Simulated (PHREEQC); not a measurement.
Part of a PHREEQC output (ion-association model, phreeqc.dat) (species under 1e-09 mol/kgw left out):

```
Initial solution 1.

-----------------------------Solution composition------------------------------

	Elements           Molality       Moles

	Na                1.023e-01   1.023e-01
	P                 9.500e-02   9.500e-02

----------------------------Description of solution----------------------------

                                       pH  =   5.783      Charge balance
                                       pe  =   4.000
    Specific Conductance (µS/cm,  20°C)  = 6236
                        Density (g/cm³)  =   1.00683
                               Volume (L)  =   1.00469
                        Activity of water  =   0.997
                 Ionic strength (mol/kgw)  =   1.086e-01
                       Mass of water (kg)  =   1.000e+00
                 Total alkalinity (eq/kg)  =   7.300e-03
                       Temperature (°C)  =  20.00
                  Electrical balance (eq)  =  -9.765e-16
 Percent error, 100*(Cat-|An|)/(Cat+|An|)  =  -0.00
                               Iterations  =   8
                                  Total H  = 1.111951e+02
                                  Total O  = 5.588622e+01

----------------------------Distribution of species----------------------------

                                               Log       Log       Log    mole V
   Species          Molality    Activity  Molality  Activity     Gamma  cm³/mol

   H+              2.004e-06   1.650e-06    -5.698    -5.783    -0.085      0.00
   OH-             5.464e-09   4.136e-09    -8.262    -8.383    -0.121     -3.94
   H2O             5.551e+01   9.967e-01     1.744    -0.001     0.000     18.05
Na            1.023e-01
   Na+             1.018e-01   7.961e-02    -0.992    -1.099    -0.107     -1.35
   NaHPO4-         4.978e-04   3.906e-04    -3.303    -3.408    -0.105     40.90
P             9.500e-02
   H2PO4-          8.767e-02   6.879e-02    -1.057    -1.162    -0.105     33.70
   HPO4-2          6.820e-03   2.517e-03    -2.166    -2.599    -0.433      7.93
   NaHPO4-         4.978e-04   3.906e-04    -3.303    -3.408    -0.105     40.90
   H3PO4           1.534e-05   1.573e-05    -4.814    -4.803     0.011     47.12
   PO4-3           6.933e-09   6.213e-10    -8.159    -9.207    -1.048    -20.49

------------------------------Saturation indices-------------------------------

  Phase               SI** log IAP   log K(293 K,   1 atm)

  H2(g)           -19.61    -22.69   -3.09  H2
  H2O(g)           -1.64     -0.00    1.63  H2O
  O2(g)           -45.78    -48.64   -2.85  O2

**For a gas, SI = log10(fugacity). Fugacity = pressure * phi / 1 atm.
  For ideal gases, phi = 1.
```

### Question
What share of the P does its main species hold, and what mean charge does dissolved P carry?

### Answer
H2PO4- holds 92 % of the P; over all its species the charge per P is -1.07.

This is a speciation only: nothing precipitates in the calculation. Rows of some solids may be left out of the saturation table. The pe isn't typed and stays at its default of 4, so the indices of metals, sulfur and redox gases mean little.
